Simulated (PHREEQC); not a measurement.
Make-up at 25 °C: 0.00081 mol/kgw NaAsO2 and 0.013 mol/kgw HCl. Closed to the air; pH follows from the charge balance.

Model: ion-association model, wateq4f.dat, run in PHREEQC.

```tsv
quantity	before	after
pH	1.96	2.93
SI of Halite (NaCl)	-6.66	-8.59
```

Question: Which change was made?
(A) temperature from 25 to 45 °C
(B) diluted 10-fold with water
(C) diluted 5-fold with water
(D) HCl from 0.013 to 0.0117 mol/kgw
(E) NaAsO2 replaced by NaF at the same molality

Answer: B, diluted 10-fold with water

No solid was allowed to form.
